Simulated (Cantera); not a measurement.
What does this Cantera script print?

```python
import numpy as np
import cantera as ct

gas_names = """
    O2 F2
""".split()
cond_names = """
    Sr(b) SrF2(s) SrO(s)
""".split()


def load(file, names, dense=False):
    # The tables refer to 1 bar. Condensed volumes are neglected.
    table = {s.name: s for s in ct.Species.list_from_file(file)}
    out = []
    for n in names:
        d = dict(table[n].input_data)
        d["thermo"] = dict(d["thermo"], **{"reference-pressure": 1e5})
        if dense:
            d["equation-of-state"] = {"model": "constant-volume", "density": "1e6 g/cm^3"}
        out.append(ct.Species.from_dict(d))
    return out


species = {s.name: s for s in load("nasa_gas.yaml", gas_names) + load("nasa_condensed.yaml", cond_names)}
T = 875
g = {n: (s.thermo.h(T) - T * s.thermo.s(T)) / (ct.gas_constant * T * np.log(10)) for n, s in species.items()}
valid = cond_names  # the entries whose range holds T


def stable(la, lb):
    # potentials (over RT ln 10) of the two non-metals from log10 p(O2) and log10 p(F2) in bar
    mu = {}
    mu["O"] = (g["O2"] + la) / 2
    mu["F"] = (g["F2"] + lb) / 2
    cost = {}
    for n in valid:
        c = species[n].composition
        cost[n] = (g[n] - sum(c.get(e, 0) * m for e, m in mu.items())) / c["Sr"]
    return min(cost, key=cost.get)


results = []
for lb in [0, -3.6, -7.3, -10.9, -14.6, -18.2, -21.9, -25.5, -29.1, -32.8, -36.4, -40.1, -43.7, -47.4, -51]:
    row = [stable(la, lb) for la in [-26, -24.8, -23.6, -22.5, -21.3, -20.1, -18.9, -17.7, -16.5, -15.4, -14.2, -13, -11.8, -10.6, -9.5, -8.3, -7.1, -5.9, -4.7, -3.5, -2.4, -1.2, 0]]
    results.append(row)
    print(f"{lb:6.1f}  " + " ".join(f"{valid.index(n):x}" for n in row))
print("key: " + ", ".join(f"{i:x} {n}" for i, n in enumerate(valid)))
```

It prints:

```
   0.0  1 1 1 1 1 1 1 1 1 1 1 1 1 1 1 1 1 1 1 1 1 1 1
  -3.6  1 1 1 1 1 1 1 1 1 1 1 1 1 1 1 1 1 1 1 1 1 1 1
  -7.3  1 1 1 1 1 1 1 1 1 1 1 1 1 1 1 1 1 1 1 1 1 1 1
 -10.9  1 1 1 1 1 1 1 1 1 1 1 1 1 1 1 1 1 1 1 1 1 1 1
 -14.6  1 1 1 1 1 1 1 1 1 1 1 1 1 1 1 1 1 1 1 1 1 1 1
 -18.2  1 1 1 1 1 1 1 1 1 1 1 1 1 1 1 1 1 1 1 1 1 1 1
 -21.9  1 1 1 1 1 1 1 1 1 1 1 1 1 1 1 1 1 1 1 1 1 1 1
 -25.5  1 1 1 1 1 1 1 1 1 1 1 1 1 1 1 1 1 1 1 1 1 1 1
 -29.1  1 1 1 1 1 1 1 1 1 1 1 1 1 1 1 1 1 1 1 1 1 1 1
 -32.8  1 1 1 1 1 1 1 1 1 1 1 1 1 1 1 1 1 1 1 1 1 1 1
 -36.4  1 1 1 1 1 1 1 1 1 1 1 1 1 1 1 1 1 1 2 2 2 2 2
 -40.1  1 1 1 1 1 1 1 1 1 1 1 1 2 2 2 2 2 2 2 2 2 2 2
 -43.7  1 1 1 1 1 1 2 2 2 2 2 2 2 2 2 2 2 2 2 2 2 2 2
 -47.4  2 2 2 2 2 2 2 2 2 2 2 2 2 2 2 2 2 2 2 2 2 2 2
 -51.0  2 2 2 2 2 2 2 2 2 2 2 2 2 2 2 2 2 2 2 2 2 2 2
key: 0 Sr(b), 1 SrF2(s), 2 SrO(s)
```

Standard-state values (1 bar) from the NASA 1993 polynomials, evaluated with Cantera. Not in the tables: the peroxide, oxide halides.
